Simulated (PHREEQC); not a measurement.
Solution (76 °C): 0.00315 mol/kgw FeSO4, 0.007 mol/kgw CaCl2 and 0.0003 mol/kgw NaF. Closed to the air; pH follows from the charge balance.

Computed with PHREEQC (ion-association model, phreeqc.dat).

**Question.** Give the saturation index SI = log(IAP/K) of Melanterite (FeSO4:7H2O), Fluorite (CaF2), Gypsum (CaSO4:2H2O), before anything precipitates. Which could form?

**Answer.** Melanterite -4.13; Fluorite +0.51; Gypsum -0.80. Supersaturated: Fluorite. (pH 5.64.)

At this temperature some constants are extrapolated from 25 °C, and those without enthalpy data are left unchanged. Fluoro complexes past AlF4- and FeF3 are missing from the database.

A positive SI says that a solid can form, not how fast.
